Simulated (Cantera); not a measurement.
Standard-state values (1 bar) from the NASA 1993 polynomials, evaluated with Cantera. Values are per mole of reaction as written; species without (g) are pure solids or liquids, kept so even where they would boil at 1 bar. TiC: taken at fixed stoichiometry.

2 Cl2(g) + CH2Cl2(g) + TiC ⇌ 2 CHCl3(g) + Ti, with ΔH° = 73.7 kJ and ΔS° = -118.7 J/K at 300 K.

Task: How far is the shortcut ΔG° ≈ ΔH°(300 K) − T·ΔS°(300 K) from the full temperature-dependent value at 350, 375, 400, 425, 450, 475, 500, 525, 550 K?

Result: 
| T (K) | shortcut (kJ) | full (kJ) | difference (kJ) | difference in log10 K |
|---|---|---|---|---|
| 350 | 115.2 | 115.2 | 0.0 | 0.00 |
| 375 | 118.2 | 118.2 | 0.0 | 0.00 |
| 400 | 121.2 | 121.1 | 0.1 | -0.01 |
| 425 | 124.1 | 124.1 | 0.1 | -0.01 |
| 450 | 127.1 | 127.0 | 0.1 | -0.01 |
| 475 | 130.1 | 129.9 | 0.2 | -0.02 |
| 500 | 133.1 | 132.9 | 0.2 | -0.02 |
| 525 | 136.0 | 135.8 | 0.2 | -0.02 |
| 550 | 139.0 | 138.7 | 0.3 | -0.03 |
The shortcut ignores the heat-capacity change of the reaction.
